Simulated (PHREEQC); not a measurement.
PHREEQC input (ion-association model, phreeqc.dat):

```
SOLUTION 1
  temp 80
  units mol/kgw
  pH 7 charge
  Br 0.46
  Zn 0.23
END
```

Output (species under 1e-08 mol/kgw left out):

```
Initial solution 1.

-----------------------------Solution composition------------------------------

	Elements           Molality       Moles

	Br                4.600e-01   4.600e-01
	Zn                2.300e-01   2.300e-01

----------------------------Description of solution----------------------------

                                       pH  =   4.430      Charge balance
                                       pe  =   4.000
    Specific Conductance (µS/cm,  80°C)  = 82184
                        Density (g/cm³)  =   1.01633
                               Volume (L)  =   1.03489
                        Activity of water  =   0.988
                 Ionic strength (mol/kgw)  =   6.825e-01
                       Mass of water (kg)  =   1.000e+00
                 Total alkalinity (eq/kg)  =  -9.674e-13
                       Temperature (°C)  =  80.00
                  Electrical balance (eq)  =   1.922e-10
 Percent error, 100*(Cat-|An|)/(Cat+|An|)  =   0.00
                               Iterations  =   8
                                  Total H  = 1.110125e+02
                                  Total O  = 5.550627e+01

----------------------------Distribution of species----------------------------

                                               Log       Log       Log    mole V
   Species          Molality    Activity  Molality  Activity     Gamma  cm³/mol

   H+              5.057e-05   3.712e-05    -4.296    -4.430    -0.134      0.00
   OH-             1.189e-08   6.863e-09    -7.925    -8.163    -0.239     -2.63
   H2O             5.551e+01   9.883e-01     1.744    -0.005     0.000     18.54
Br            4.600e-01
   Br-             4.562e-01   2.526e-01    -0.341    -0.598    -0.257     25.81
   ZnBr+           3.398e-03   2.454e-03    -2.469    -2.610    -0.141     (0)
   ZnBr2           2.109e-04   2.467e-04    -3.676    -3.608     0.068     (0)
Zn            2.300e-01
   Zn+2            2.263e-01   3.693e-02    -0.645    -1.433    -0.787    -26.14
   ZnBr+           3.398e-03   2.454e-03    -2.469    -2.610    -0.141     (0)
   ZnBr2           2.109e-04   2.467e-04    -3.676    -3.608     0.068     (0)
   ZnOH+           5.056e-05   3.650e-05    -4.296    -4.438    -0.141     (0)

------------------------------Saturation indices-------------------------------

  Phase               SI** log IAP   log K(353 K,   1 atm)

  H2(g)           -17.08    -20.21   -3.13  H2
  H2O(g)           -0.34     -0.01    0.33  H2O
  O2(g)           -33.88    -36.98   -3.11  O2
  Zn(OH)2(e)       -4.08      7.42   11.50  Zn(OH)2

**For a gas, SI = log10(fugacity). Fugacity = pressure * phi / 1 atm.
  For ideal gases, phi = 1.
```

Precipitation was switched off in this run. Complexes and solids missing from the database can't appear. Away from 25 °C the constants follow the database's enthalpies or fits; those with neither stay at their 25 °C values. Rows of some solids may be left out of the saturation table. The pe isn't typed and stays at its default of 4, so the indices of metals, sulfur and redox gases mean little. Solids whose constants lack an enthalpy keep their 25 °C log K in the table.
